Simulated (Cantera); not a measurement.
Charge: 1 mol CHF3, 0.021 mol F2, 9.1 mol H2, at 2125 K and 0.00940 bar.

Equilibrium computed with Cantera from the NASA thermochemical tables; the gas is ideal and each condensed phase is pure. Candidate condensed phases: C, C6H6, C7H8, C8H18; 95 gas species. The numbers say what is thermodynamically allowed, not how fast it happens.

Base state: H2 0.698, HF 0.269, H 0.0313, C2H2 (acetylene) 0.00117 (mole fractions); condensed: C(graphite).

What changes in the equilibrium state with this change: temperature from 2125 K to 1598 K?


```csv
species,before,after
H2,0.698,0.726
HF,0.269,0.273
H,0.0313,0.000468
C2H2 (acetylene),0.00117,1.96e-5
"C(graphite), mol",0.973,0.999
```

What changes in the equilibrium state with this change: temperature from 2125 K to 875 K?


```csv
species,before,after
H2,0.698,0.724
HF,0.269,0.274
CH4,1.43e-6,0.00215
H,0.0313,<1e-9
C2H2 (acetylene),0.00117,<1e-9
"C(graphite), mol",0.973,0.976
```

What changes in the equilibrium state with this change: temperature from 2125 K to 1098 K?


```
species            before     after
----------------  -------  --------
H2                  0.698     0.726
HF                  0.269     0.274
CH4               1.43e-6  0.000181
H                  0.0313   2.17e-7
C2H2 (acetylene)  0.00117   9.25e-9
C(graphite), mol    0.973     0.998
```
